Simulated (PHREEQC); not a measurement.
Part of a PHREEQC output (ion-association model, wateq4f.dat) (species under 1e-09 mol/kgw left out):

```
Initial solution 1.

-----------------------------Solution composition------------------------------

	Elements           Molality       Moles

	Cu(2)             3.900e-02   3.900e-02
	N(5)              1.300e-02   1.300e-02
	S(6)              3.900e-02   3.900e-02

----------------------------Description of solution----------------------------

                                       pH  =   2.255      Charge balance
                                       pe  =   4.000
                        Activity of water  =   0.999
                 Ionic strength (mol/kgw)  =   9.946e-02
                       Mass of water (kg)  =   1.000e+00
                 Total alkalinity (eq/kg)  =  -1.300e-02
                       Temperature (°C)  =  37.00
                  Electrical balance (eq)  =  -2.540e-10
 Percent error, 100*(Cat-|An|)/(Cat+|An|)  =  -0.00
                               Iterations  =   8
                                  Total H  = 1.110254e+02
                                  Total O  = 5.570122e+01

----------------------------Distribution of species----------------------------

                                               Log       Log       Log    mole V
   Species          Molality    Activity  Molality  Activity     Gamma  cm³/mol

   H+              6.764e-03   5.564e-03    -2.170    -2.255    -0.085      0.00
   H2O             5.551e+01   9.986e-01     1.744    -0.001     0.000     18.14
Cu(2)         3.900e-02
   Cu+2            2.473e-02   9.745e-03    -1.607    -2.011    -0.404     (0)
   CuSO4           1.427e-02   1.460e-02    -1.846    -1.836     0.010     (0)
   CuOH+           2.284e-08   1.749e-08    -7.641    -7.757    -0.116     (0)
   Cu2(OH)2+2      1.152e-09   4.207e-10    -8.938    -9.376    -0.438     (0)
N(5)          1.300e-02
   NO3-            1.300e-02   9.744e-03    -1.886    -2.011    -0.125     (0)
S(6)          3.900e-02
   SO4-2           1.850e-02   6.775e-03    -1.733    -2.169    -0.436     (0)
   CuSO4           1.427e-02   1.460e-02    -1.846    -1.836     0.010     (0)
   HSO4-           6.236e-03   4.820e-03    -2.205    -2.317    -0.112     (0)

------------------------------Saturation indices-------------------------------

  Phase               SI** log IAP   log K(310 K,   1 atm)

  Antlerite        -7.48      0.81    8.29  Cu3(OH)4SO4
  Brochantite     -12.03      3.31   15.34  Cu4(OH)6SO4
  Chalcanthite     -1.58     -4.18   -2.60  CuSO4:5H2O
  Cu(OH)2          -5.71      2.50    8.21  Cu(OH)2
  Cu2(OH)3NO3      -8.02      0.73    8.75  Cu2(OH)3NO3
  CuOCuSO4        -12.20     -1.68   10.52  CuO:CuSO4
  CuSO4            -6.68     -4.18    2.50  CuSO4
  H2(g)           -12.51    -15.71   -3.20  H2
  H2O(g)           -1.21     -0.00    1.21  H2O
  Langite         -12.36      3.31   15.67  Cu4(OH)6SO4:H2O
  O2(g)           -54.27    -57.24   -2.97  O2
  Tenorite         -4.69      2.50    7.19  CuO

**For a gas, SI = log10(fugacity). Fugacity = pressure * phi / 1 atm.
  For ideal gases, phi = 1.
```

What share of the Cu does its main species hold, and what mean charge does dissolved Cu carry?

Cu+2 holds 63 % of the Cu; over all its species the charge per Cu is 1.27.

No solid was allowed to form. Constants without temperature data keep their 25 °C values here. Rows of some solids may be left out of the saturation table. The pe isn't typed and stays at its default of 4, so the indices of metals, sulfur and redox gases mean little. Solids whose constants lack an enthalpy keep their 25 °C log K in the table.
